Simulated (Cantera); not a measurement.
Feed: 1 mol CF₄, 1.8 mol CH₄, held at 2225 °C and 13.3 mbar.

Cantera equilibrium calculation (NASA polynomials, part measured and part estimated; ideal gas, pure solids and liquids). Candidate condensed phases: C, C₆H₆, C₇H₈, C₈H₁₈; 95 gas species. The numbers say what is thermodynamically allowed, not how fast it happens.

Base state: HF 0.677, H₂ 0.219, H 0.101, C₂H₂ (acetylene) 0.00235, F 0.000651, C₂H 7.75e-5, C₃ 3.62e-5, CF 2.11e-5 (mole fractions); condensed: C(graphite).

**Question.** What changes in the equilibrium state with this change: CH₄ from 1.8 to 0.098 mol?

**Answer.** 
```csv
species,before,after
F,0.000651,0.475
CF₂,6.50e-7,0.346
HF,0.677,0.139
CF₄,<1e-9,0.0183
H₂,0.219,1.72e-8
H,0.101,2.83e-5
CF,2.11e-5,0.0154
CF₃,<1e-9,0.00621
C₂H₂ (acetylene),0.00235,<1e-9
C₂F₂,<1e-9,3.52e-5
C₄H₂,1.04e-5,<1e-9
"C(graphite), mol",2.77,0.00413
```
Gases not in the tables: C₂F₆ and larger saturated fluorocarbons.
